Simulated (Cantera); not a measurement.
## Reactions in the system C-Cl-Fe-H

Cantera with NASA thermochemical tables; ideal gases at 1 bar, condensed phases pure. Values are per mole of reaction as written; species without (g) are pure solids or liquids, kept so even where they would boil at 1 bar.

4 Fe + 12 CH₂Cl₂(g) = 3 C₃H₈(g) + 3 CCl₄(g) + 4 FeCl₃

```tsv
T (K)	ΔH° (kJ)	ΔS° (J/K)	ΔG° (kJ)	log10 K	condensed phases
350	-1046.7	-1020.5	-689.6	102.91	Fe(α), FeCl₃(s)
425	-1035.2	-990.8	-614.2	75.48	Fe(α), FeCl₃(s)
500	-1022.1	-962.5	-540.9	56.51	Fe(α), FeCl₃(s)
575	-1008.0	-936.1	-469.7	42.67	Fe(α), FeCl₃(s)
650	-818.9	-610.1	-422.4	33.94	Fe(α), FeCl₃(l)
725	-803.0	-586.9	-377.5	27.20	Fe(α), FeCl₃(l)
800	-788.1	-567.3	-334.3	21.82	Fe(α), FeCl₃(l)
875	-774.5	-551.1	-292.3	17.45	Fe(α), FeCl₃(l)
950	-762.6	-538.0	-251.5	13.83	Fe(α), FeCl₃(l)
1025	-753.6	-528.9	-211.6	10.78	Fe(α), FeCl₃(l)
1100	-748.5	-524.1	-172.0	8.17	Fe(α), FeCl₃(l)
```

4 FeCl₂ + CH₃Cl(g) + 2 C = 3 CHCl₃(g) + 4 Fe

| T (K) | ΔH° (kJ) | ΔS° (J/K) | ΔG° (kJ) | log10 K | condensed phases |
|---|---|---|---|---|---|
| 350 | 1137.2 | 268.3 | 1043.3 | -155.70 | FeCl₂(s), C(graphite), Fe(α) |
| 425 | 1132.8 | 257.0 | 1023.6 | -125.81 | FeCl₂(s), C(graphite), Fe(α) |
| 500 | 1129.0 | 248.5 | 1004.7 | -104.96 | FeCl₂(s), C(graphite), Fe(α) |
| 575 | 1125.5 | 242.0 | 986.3 | -89.60 | FeCl₂(s), C(graphite), Fe(α) |
| 650 | 1122.3 | 236.8 | 968.4 | -77.82 | FeCl₂(s), C(graphite), Fe(α) |
| 725 | 1119.3 | 232.5 | 950.8 | -68.50 | FeCl₂(s), C(graphite), Fe(α) |
| 800 | 1116.8 | 229.1 | 933.5 | -60.95 | FeCl₂(s), C(graphite), Fe(α) |
| 875 | 1114.9 | 226.9 | 916.4 | -54.70 | FeCl₂(s), C(graphite), Fe(α) |
| 950 | 1114.3 | 226.3 | 899.4 | -49.45 | FeCl₂(s), C(graphite), Fe(α) |
| 1025 | 939.9 | 42.6 | 896.1 | -45.67 | FeCl₂(l), C(graphite), Fe(α) |
| 1100 | 941.2 | 44.0 | 892.8 | -42.40 | FeCl₂(l), C(graphite), Fe(α) |
